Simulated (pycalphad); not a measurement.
**Invariant reactions of Al-W**

Source of the numbers: pycalphad with the COST 507 light-alloy database (1999); pressure 1 atm. No gas phase is included, though pure Al would boil below 2777 °C. The data set is of 1999 and partly superseded. Diffusion is slow at the low end, where real alloys seldom reach equilibrium.

```tsv
type	reaction on cooling	T (°C)	W in phase 1 (at.%)	W in phase 2 (at.%)	W in phase 3 (at.%)
peritectic	liquid + AL2W → AL7W3	1433.7	19.0	30.0	33.3
peritectic	liquid + AL7W3 → AL77W23	1375.1	17.2	23.0	30.0
peritectic	liquid + AL77W23 → AL4W	1331.0	12.7	20.0	23.0
eutectoid	AL2W → AL7W3 + bcc	1329.4	30.0	33.3	84.7
eutectoid	AL7W3 → AL77W23 + bcc	1306.9	23.0	30.0	84.1
eutectoid	AL77W23 → AL4W + bcc	1297.9	20.0	23.0	84.0
peritectic	liquid + AL5W → AL12W	696.3	0.03	7.7	16.7
peritectic	liquid + AL12W → fcc	660.4	0.01	0.03	7.7
```

Phases 1 to 3 are ordered by rising W content. The map covers 227 °C to 2777 °C; reactions that its mapper missed or could not classify are not listed.

Database names, with the compositions (at.%) that they take in these runs: AL2W: Al 67 W 33; AL7W3: Al 70 W 30; AL77W23: Al 77 W 23; AL4W: Al 80 W 20; AL5W: Al 83 W 17; AL12W: Al 92 W 8.
